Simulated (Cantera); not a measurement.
## SiH₄ + CO₂ (silicon oxide and oxynitride deposition)

A closed system holds: 1 mol SiH₄, a varied amount of CO₂, held at 0.00133 bar.

Equilibrium computed with Cantera from the NASA thermochemical tables; the gas is ideal and each condensed phase is pure. Candidate condensed phases: C, C₆H₆, C₇H₈, C₈H₁₈, H₂O, Si, SiC, SiO₂; 123 gas species. Mutual solubility and eutectic melting of coexisting phases are not modelled. The tables hold silica as quartz up to 1696 K and as liquid above; real silica turns to tridymite and cristobalite and melts near 1996 K. The numbers say what is thermodynamically allowed, not how fast it happens.

Problem. Map the stable condensed phases over T = 798, 948, 1098, 1248, 1398, 1548, 1698, 1848, 1998, 2148 K and n(CO₂) in mol = 0.45, 0.61, 0.81, 1.1, 1.4, 1.9, 2.5, 3.4, 4.5, 6.

Solution. 
```
T in K \ n(CO₂) in mol
         0.45 0.61 0.81  1.1  1.4  1.9  2.5  3.4  4.5    6
   2148     A    A    A    A    A    A    A    A    A    B
   1998     C    C    C    A    A    B    B    B    B    B
   1848     C    C    C    B    B    B    B    B    B    B
   1698     C    C    C    B    B    B    B    B    B    B
   1548     C    C    C    B    B    B    B    B    B    B
   1398     D    E    E    E    E    E    B    B    B    B
   1248     D    E    F    F    G    G    B    B    B    B
   1098     D    F    F    G    G    G    B    B    B    B
    948     D    F    F    G    G    G    B    B    B    B
    798     D    F    F    G    G    G    B    B    B    B
```
A: gas only; B: SiO₂; C: SiC; D: Si + SiC + SiO₂; E: SiC + SiO₂; F: C + SiC + SiO₂; G: C + SiO₂.
